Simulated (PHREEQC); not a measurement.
Make-up at 25 °C: 0.018 mol NaOH, 9.9e-07 mol H4SiO4 and 0.0013 mol Na2CO3 per kg of water. Closed to the air; pH follows from the charge balance.

The numbers come from PHREEQC with the Pitzer model, pitzer.dat.

Give the saturation index SI = log(IAP/K) of SiO2(a) (SiO2), Natron (Na2CO3:10H2O), before anything precipitates. Which could form?

SiO2(a) -5.84; Natron -5.82. All of them are undersaturated. (pH 12.19.)

A positive SI says that a solid can form, not how fast.
